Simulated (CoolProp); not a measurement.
The fluid at 293.15 K and 0.328 MPa flows at 0.25 m/s in a round tube of 2 mm bore and 1.5 µm roughness, fully developed (64/Re and Nu = 3.66 if laminar; Colebrook and Gnielinski if turbulent). The same conditions are run with several fluids, on thermodynamics alone (safety and materials aside).

Computed with CoolProp (reference Helmholtz-energy equation of state of each fluid (CF4 (R14): Platzer 1990; ammonia: Gao 2020; R1234yf: Lemmon 2022; sulfur hexafluoride: Guder 2009; CH2F2 (R32): Tillner-Roth 1997)). The equations of Platzer and Polt are older, rougher fits.

```
fluid                Reynolds number  Darcy friction factor  pressure drop (Pa/m)  heat-transfer coefficient (W/(m² K))  mass flow (kg/h)
-------------------  ---------------  ---------------------  --------------------  ------------------------------------  ----------------
CF4 (R14)                        351                  0.183                  34.2                                  28.7            0.0339
ammonia                          121                  0.529                  19.7                                  45.3           0.00673
R1234yf                          683                 0.0937                  24.4                                  24.4            0.0472
sulfur hexafluoride              681                 0.0940                  30.1                                  23.3            0.0579
CH2F2 (R32)                      278                  0.230                  26.3                                  24.7            0.0207
```

Transport values come from each fluid's own correlations; those of CF4 (R14), R1234yf, CH2F2 (R32) are estimates that may be off by 10 % or more.
